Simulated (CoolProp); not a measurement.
A single-stage vapour-compression cycle with 1-butene: evaporating at 227.15 K (dew point), condensing at 279.15 K (bubble point), superheat 2 K, subcooling 5 K, compressor efficiency 0.75, no pressure losses. Each further row changes one setting.

The numbers come from the reference Helmholtz-energy equation of state, Lemmon 2005 in CoolProp. It is a short technical equation, of lower accuracy than the large ones.

| case | cooling COP | pressure ratio | discharge temperature (K) | refrigerating effect (kJ/kg) | volumetric capacity (kJ/m³) |
|---|---|---|---|---|---|
| as stated | 2.82 | 10.2 | 314.9 | 331 | 155 |
| evaporating temperature 232.15 K | 3.25 | 7.73 | 310.2 | 337 | 204 |
| condensing temperature 274.15 K | 3.19 | 8.51 | 308.1 | 342 | 160 |
| subcooling 10 K | 2.91 | 10.2 | 314.9 | 342 | 160 |
| superheat 12 K | 2.81 | 10.2 | 325.8 | 344 | 154 |
| compressor efficiency 0.65 | 2.45 | 10.2 | 325.8 | 331 | 155 |
